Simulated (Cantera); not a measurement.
Input: 1 mol acetone, 0.21 mol H2O, 6 mol H2, at 477 °C and 0.00460 bar.

Equilibrium computed with Cantera from the NASA thermochemical tables; the gas is ideal and each condensed phase is pure. Candidate condensed phases: C, C6H6, C7H8, C8H18, H2O; 110 gas species. The feed counts by its element totals alone. Equilibrium is a limit: real reactors are often held back by kinetics, nucleation or transport.

Base state: H2 0.879, CO 0.0705, H2O 0.0259, CO2 0.0127, CH4 0.0114 (mole fractions); condensed: C(graphite).

**Question.** What changes in the equilibrium state with this change: temperature from 477 °C to 1102 °C?

**Answer.** 
```
species           before    after
----------------  ------  -------
H2                 0.879    0.884
CO                0.0705    0.116
H                  <1e-9  4.75e-5
H2O               0.0259  2.17e-6
CO2               0.0127  1.38e-7
CH4               0.0114  1.79e-5
C(graphite), mol    2.06     1.79
```
